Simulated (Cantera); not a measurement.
What does this Cantera script print?

```python
import numpy as np
import cantera as ct

gas_names = """
    NO2 NO
""".split()
cond_names = """
    Sr(a) Sr(b) Sr(L) SrO(s) SrO(L)
""".split()


# ... load() reads the species with a 1 bar reference pressure and builds the phases ...
species = {s.name: s for s in load("nasa_gas.yaml", gas_names) + load("nasa_condensed.yaml", cond_names)}
# Each term lists the table entries of one substance; the one whose range holds T is used.
reactions = {
    'Sr + NO2(g) = NO(g) + SrO':
        [(-1, ['Sr(a)', 'Sr(b)', 'Sr(L)']), (-1, ['NO2']), (1, ['NO']), (1, ['SrO(s)', 'SrO(L)'])],
}


def pick(names, T):
    return next(species[n] for n in names if species[n].thermo.min_temp <= T <= species[n].thermo.max_temp)


results = []
for label, terms in reactions.items():
    print(label)
    print("     T/K   dH/kJ  dS/(J/K)   dG/kJ   log10 K")
    for T in [300, 375, 575, 775, 975, 1175, 1375, 1575, 1775, 1975, 2175]:
        used = [(nu, pick(names, T)) for nu, names in terms]
        dH = sum(nu * s.thermo.h(T) for nu, s in used) / 1e6
        dS = sum(nu * s.thermo.s(T) for nu, s in used) / 1e3
        dG = dH - T * dS / 1e3
        logK = -dG * 1e6 / (ct.gas_constant * T * np.log(10))
        results.append((label, T, dH, dS, dG, logK, [s.name for _, s in used]))
        print(f"{T:8g} {dH:8.1f} {dS:8.1f} {dG:8.1f} {logK:8.2f}")
```

Result:

```
Sr + NO2(g) = NO(g) + SrO
     T/K   dH/kJ  dS/(J/K)   dG/kJ   log10 K
     300   -534.9    -28.8   -526.3    91.64
     375   -534.1    -26.4   -524.2    73.02
     575   -532.3    -22.5   -519.4    47.18
     775   -530.9    -20.4   -515.1    34.72
     975   -530.5    -19.9   -511.0    27.38
    1175   -538.0    -27.1   -506.1    22.50
    1375   -537.7    -26.9   -500.7    19.02
    1575   -537.3    -26.6   -495.3    16.43
    1775   -536.6    -26.3   -490.0    14.42
    1975   -535.8    -25.8   -484.8    12.82
    2175   -534.8    -25.3   -479.7    11.52
```

Source: NASA polynomial tables (part measured, part estimated), evaluated in Cantera. Condensed species are held in their standard states even where they would react or evaporate.
